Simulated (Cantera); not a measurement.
A perfectly stirred reactor is fed with C2H6 : O2 : N2 = 0.021 : 0.003 : 1 (molar parts), at 0.730 bar; it is held at 1350 K, and followed from long to short residence time.

Detailed kinetics in Cantera: GRI-Mech 3.0 (53 species, 325 reactions). GRI-Mech 3.0 stops at C3 and has no aromatics, soot or wall deposition, so with more carbon than oxygen in the feed, carbon stays in small species such as C2H2 where larger ones or solid carbon would form.

What does this change do: pressure from 0.730 bar to 2.10 bar?


| quantity | before | after |
|---|---|---|
| x(C2H6) at τ = 1.00 s | 0.000109 | 0.000101 |
| x(O2) at τ = 1.00 s | 0.000128 | 7.82e-5 |
| x(C2H2) at τ = 1.00 s | 0.0145 | 0.0129 |
| x(CH4) at τ = 1.00 s | 0.00449 | 0.00603 |
| x(CH2O) at τ = 1.00 s | 9.00e-7 | 1.19e-6 |
| x(C2H6) at τ = 25.0 ms | 0.00142 | 0.00105 |
| x(O2) at τ = 25.0 ms | 0.000717 | 0.000455 |
| x(C2H2) at τ = 25.0 ms | 0.00917 | 0.00941 |
| x(CH4) at τ = 25.0 ms | 0.00423 | 0.00451 |
| x(CH2O) at τ = 25.0 ms | 1.36e-5 | 1.22e-5 |

What does this change do: C2H6 0.021 to 0.0032 parts?


| quantity | before | after |
|---|---|---|
| x(C2H6) at τ = 1.00 s | 0.000109 | 1.84e-5 |
| x(O2) at τ = 1.00 s | 0.000128 | 0.000176 |
| x(C2H2) at τ = 1.00 s | 0.0145 | 0.00149 |
| x(CH4) at τ = 1.00 s | 0.00449 | 0.000375 |
| x(CH2O) at τ = 1.00 s | 9.00e-7 | 3.94e-7 |
| x(C2H6) at τ = 25.0 ms | 0.00142 | 0.000164 |
| x(O2) at τ = 25.0 ms | 0.000717 | 0.000941 |
| x(C2H2) at τ = 25.0 ms | 0.00917 | 0.00112 |
| x(CH4) at τ = 25.0 ms | 0.00423 | 0.000377 |
| x(CH2O) at τ = 25.0 ms | 1.36e-5 | 4.68e-6 |

What does this change do: O2 0.003 to 0.0043 parts?


```tsv
quantity	before	after
x(C2H6) at τ = 1.00 s	0.000109	0.000104
x(O2) at τ = 1.00 s	0.000128	0.000173
x(C2H2) at τ = 1.00 s	0.0145	0.0139
x(CH4) at τ = 1.00 s	0.00449	0.00442
x(CH2O) at τ = 1.00 s	9.00e-7	1.17e-6
x(C2H6) at τ = 25.0 ms	0.00142	0.00131
x(O2) at τ = 25.0 ms	0.000717	0.000974
x(C2H2) at τ = 25.0 ms	0.00917	0.00886
x(CH4) at τ = 25.0 ms	0.00423	0.00431
x(CH2O) at τ = 25.0 ms	1.36e-5	1.75e-5
```
